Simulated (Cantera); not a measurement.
Predominance diagram of Fe at 1225 K against the partial pressures of O2 and H2O (log10, bar). Source: NASA polynomial tables (part measured, part estimated), evaluated in Cantera. Candidates: Fe(γ), FeO(s), Fe(OH)2(s), Fe(OH)3(s), Fe2O3(s), Fe3O4(s). Only these pure phases compete in this equilibrium. FeO: taken at fixed stoichiometry.

Problem. Which phase is stable at these pairs, and which metal-bearing vapour leads over it? (-17, -14); (0, -5.8); (-2, -10.5); (-14, 0); (-6, -7); (-12, -12.8); (-1, -5.8)

Solution. 
```tsv
log p(O2)	log p(H2O)	phase	chief vapour	log p (bar)
-17	-14	Fe(γ)	Fe	-9.9
0	-5.8	Fe2O3(s)	Fe(OH)2	-14.6
-2	-10.5	Fe2O3(s)	FeO	-15.6
-14	0	FeO(s)	Fe(OH)2	-6.2
-6	-7	Fe3O4(s)	Fe(OH)2	-14.3
-12	-12.8	Fe3O4(s)	Fe	-12.2
-1	-5.8	Fe2O3(s)	Fe(OH)2	-14.3
```
